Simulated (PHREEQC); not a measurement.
PHREEQC input (ion-association model, phreeqc.dat):

```
SOLUTION 1
  temp 25
  units mmol/kgw
  pH 7 charge
  Cl 1.8
  S(6) 0.45
  Zn 0.45
END
```

Output (species under 1e-12 mol/kgw left out):

```
Initial solution 1.

-----------------------------Solution composition------------------------------

	Elements           Molality       Moles

	Cl                1.800e-03   1.800e-03
	S(6)              4.500e-04   4.500e-04
	Zn                4.500e-04   4.500e-04

----------------------------Description of solution----------------------------

                                       pH  =   2.782      Charge balance
                                       pe  =   4.000
    Specific Conductance (µS/cm,  25°C)  = 816
                        Density (g/cm³)  =   0.99715
                               Volume (L)  =   1.00300
                        Activity of water  =   1.000
                 Ionic strength (mol/kgw)  =   3.405e-03
                       Mass of water (kg)  =   1.000e+00
                 Total alkalinity (eq/kg)  =  -1.800e-03
                       Temperature (°C)  =  25.00
                  Electrical balance (eq)  =   2.369e-12
 Percent error, 100*(Cat-|An|)/(Cat+|An|)  =   0.00
                               Iterations  =   6
                                  Total H  = 1.110142e+02
                                  Total O  = 5.550802e+01

----------------------------Distribution of species----------------------------

                                               Log       Log       Log    mole V
   Species          Molality    Activity  Molality  Activity     Gamma  cm³/mol

   H+              1.750e-03   1.650e-03    -2.757    -2.782    -0.025      0.00
   OH-             6.539e-12   6.132e-12   -11.185   -11.212    -0.028     -4.08
   H2O             5.551e+01   9.999e-01     1.744    -0.000     0.000     18.07
Cl            1.800e-03
   Cl-             1.798e-03   1.687e-03    -2.745    -2.773    -0.028     18.10
   ZnCl+           1.604e-06   1.505e-06    -5.795    -5.823    -0.028    -13.89
   ZnCl2           2.656e-09   2.658e-09    -8.576    -8.575     0.000    102.03
   ZnOHCl          1.121e-11   1.121e-11   -10.951   -10.950     0.000     (0)
   ZnCl3-          5.362e-12   5.031e-12   -11.271   -11.298    -0.028     16.99
S(6)          4.500e-04
   SO4-2           3.769e-04   2.934e-04    -3.424    -3.533    -0.109     14.61
   HSO4-           5.017e-05   4.708e-05    -4.300    -4.327    -0.028     40.30
   ZnSO4           2.277e-05   2.279e-05    -4.643    -4.642     0.000     21.71
   Zn(SO4)2-2      7.009e-08   5.436e-08    -7.154    -7.265    -0.110    -13.02
Zn            4.500e-04
   Zn+2            4.255e-04   3.314e-04    -3.371    -3.480    -0.109    -25.27
   ZnSO4           2.277e-05   2.279e-05    -4.643    -4.642     0.000     21.71
   ZnCl+           1.604e-06   1.505e-06    -5.795    -5.823    -0.028    -13.89
   Zn(SO4)2-2      7.009e-08   5.436e-08    -7.154    -7.265    -0.110    -13.02
   ZnCl2           2.656e-09   2.658e-09    -8.576    -8.575     0.000    102.03
   ZnOH+           2.346e-10   2.201e-10    -9.630    -9.657    -0.028     (0)
   ZnOHCl          1.121e-11   1.121e-11   -10.951   -10.950     0.000     (0)
   ZnCl3-          5.362e-12   5.031e-12   -11.271   -11.298    -0.028     16.99

------------------------------Saturation indices-------------------------------

  Phase               SI** log IAP   log K(298 K,   1 atm)

  H2(g)           -13.61    -16.71   -3.10  H2
  H2O(g)           -1.50     -0.00    1.50  H2O
  O2(g)           -56.06    -58.95   -2.89  O2
  Zn(OH)2(e)       -9.41      2.09   11.50  Zn(OH)2

**For a gas, SI = log10(fugacity). Fugacity = pressure * phi / 1 atm.
  For ideal gases, phi = 1.
```

This is a speciation only: nothing precipitates in the calculation. Rows of some solids may be left out of the saturation table. The pe isn't typed and stays at its default of 4, so the indices of metals, sulfur and redox gases mean little.
